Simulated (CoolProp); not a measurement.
A single-stage vapour-compression cycle with the fluid: evaporating at 322.15 K (dew point), condensing at 392.15 K (bubble point), superheat 0 K, subcooling 2 K, compressor efficiency 0.8, no pressure losses. The same conditions are run with several fluids, on thermodynamics alone (safety and materials aside).

Computed with CoolProp (reference Helmholtz-energy equation of state of each fluid (R1234ze(Z): Akasaka 2019; dimethyl ether: Wu 2011; R21: Platzer 1990; isopentane: Lemmon 2006; toluene: Lemmon 2006; R1336mzz(E): Akasaka 2023)). The equations of Platzer and Polt are older, rougher fits.

```tsv
fluid	cooling COP	pressure ratio	discharge temperature (K)	refrigerating effect (kJ/kg)	volumetric capacity (kJ/m³)
R1234ze(Z)	2.15	5.24	395.9	88.0	1620
dimethyl ether	1.83	4.14	410.5	151	3550
R21	2.71	5.01	421.0	137	2230
isopentane	2.16	5.34	392.1	147	851
toluene	2.93	10.9	393.5	269	110
R1336mzz(E)	1.33	5.31	392.1	34.2	1010
```

The compression ends wet for: isopentane; R1336mzz(E).
